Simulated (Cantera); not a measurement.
Input (Python, Cantera) and output of one run.

```python
import numpy as np
import cantera as ct

gas_names = """
    C CF CF2 CF3 CF4 CH CHF3 CH2 CH2F2 CH3 CH3F CH4 C2 C2F2 C2F4 C2H C2HF C2H2,acetylene C2H2,vinylidene
    C2H3,vinyl C2H4 C2H5 C2H6 C3 C3H3,propargyl C3H4,allene C3H4,propyne C3H4,cyclo- C3H5,allyl
    C3H6,propylene C3H6,cyclo- C3H7,n-propyl C3H7,i-propyl C3H8 C4 C4H2 C4H4,1,3-cyclo- C4H6,butadiene
    C4H6,2-butyne C4H6,cyclo- C4H8,1-butene C4H8,cis2-buten C4H8,tr2-butene C4H8,isobutene C4H8,cyclo-
    C4H9,n-butyl C4H9,i-butyl C4H9,s-butyl C4H9,t-butyl C4H10,isobutane C4H10,n-butane C5 C5H6,1,3cyclo-
    C5H8,cyclo- C5H10,1-pentene C5H10,cyclo- C5H11,pentyl C5H11,t-pentyl C5H12,n-pentane C5H12,i-pentane
    CH3C(CH3)2CH3 C6H2 C6H5,phenyl C6H6 C6H10,cyclo- C6H12,1-hexene C6H12,cyclo- C6H13,n-hexyl
    C7H7,benzyl C7H8 C7H14,1-heptene C7H15,n-heptyl C7H16,n-heptane C8H8,styrene C8H10,ethylbenz
    C8H16,1-octene C8H17,n-octyl C8H18,isooctane C8H18,n-octane C9H19,n-nonyl C10H8,naphthale
    C10H21,n-decyl C12H9,o-bipheny C12H10,bipheny F F2 H HF H2 H2F2 H3F3 H4F4 H5F5 H6F6 H7F7 Si SiC SiC2
    SiC4H12 SiF SiF2 SiF3 SiF4 SiH SiHF3 SiH2 SiH2F2 SiH3 SiH3F SiH4 Si2 Si2C Si3
""".split()
cond_names = """
    C(gr) C6H6(L) C7H8(L) C8H18(L),n-octa Si(cr) Si(L) SiC(b)
""".split()


def load(file, names, dense=False):
    # The tables refer to 1 bar. Condensed volumes are neglected.
    table = {s.name: s for s in ct.Species.list_from_file(file)}
    out = []
    for n in names:
        d = dict(table[n].input_data)
        d["thermo"] = dict(d["thermo"], **{"reference-pressure": 1e5})
        if dense:
            d["equation-of-state"] = {"model": "constant-volume", "density": "1e6 g/cm^3"}
        out.append(ct.Species.from_dict(d))
    return out


gas = ct.Solution(thermo="ideal-gas", species=load("nasa_gas.yaml", gas_names))
cond = {s.name: ct.Solution(thermo="fixed-stoichiometry", species=[s], name=s.name)
        for s in load("nasa_condensed.yaml", cond_names, dense=True)}
atoms = {
    'SiF4': {'Si': 1, 'F': 4},
    'CH4': {'C': 1, 'H': 4},
    'H2': {'H': 2},
}
top_T = {'C(gr)': 4500, 'SiC(b)': 3050}  # K; cautious upper limits of use, not melting points


def equilibrate(T, P, feed):
    n = {}
    for name, mol in feed.items():
        for a, k in atoms[name].items():
            n[a] = n.get(a, 0.0) + k * mol
    gas.TPX = T, P, n
    mass = sum(n.values()) * gas.mean_molecular_weight
    gas.equilibrate("TP")
    valid = [c for c in cond.values() if c.min_temp <= T <= top_T.get(c.name, c.max_temp)]
    mix = ct.Mixture([(gas, mass / gas.mean_molecular_weight)] + [(c, 0.0) for c in valid])
    mix.T, mix.P = T, P
    mix.equilibrate("TP", solver="vcs", rtol=1e-11, max_steps=5000)
    return mix


results = []
feed = {'SiF4': 1, 'CH4': 0.095, 'H2': 64}  # mol
T = 1223.15  # K
P = 1800  # Pa
mix = equilibrate(T, P, feed)
results.append((T, P, feed, dict(zip(mix.species_names, mix.species_moles))))
print(gas.report(threshold=1e-06))
for i in range(1, mix.n_phases):
    print(f"{mix.phase(i).name:16s} {mix.phase_moles(i):12.5e} mol")
```

Result:

```
       temperature   1223.2 K
          pressure   1800 Pa
           density   0.00063308 kg/m^3
  mean mol. weight   3.5769 kg/kmol
   phase of matter   gas

                          1 kg             1 kmol
                     ---------------   ---------------
          enthalpy        1.0938e+06        3.9123e+06  J
   internal energy       -1.7494e+06       -6.2575e+06  J
           entropy             58799        2.1032e+05  J/K
    Gibbs function       -7.0827e+07       -2.5334e+08  J
 heat capacity c_p            9028.5             32294  J/K
 heat capacity c_v              6704             23979  J/K

                      mass frac. Y      mole frac. X     chem. pot. / RT
                     ---------------   ---------------   ---------------
               CH4         0.0010384        0.00023151           -45.959
                 H        6.2787e-07         2.228e-06           -11.032
                HF         0.0090643         0.0016206           -60.452
                H2           0.55407           0.98306           -22.064
              SiF2        6.7359e-05         3.646e-06           -109.19
              SiF3         0.0053811        0.00022623           -158.61
              SiF4            0.4213          0.014479           -208.03
             SiHF3         0.0089814        0.00037317           -169.64
            SiH2F2        8.9277e-05        4.6893e-06           -131.25
     [ +104 minor]         1.563e-06         2.031e-07

C(gr)             6.35097e-02 mol
Si(cr)            0.00000e+00 mol
SiC(b)            1.63725e-02 mol
```

These are equilibrium values from Cantera (NASA tables, ideal gas, pure condensed phases), not measurements of a reactor. The tables' values for SiF3 are old estimates; treat these amounts as uncertain.
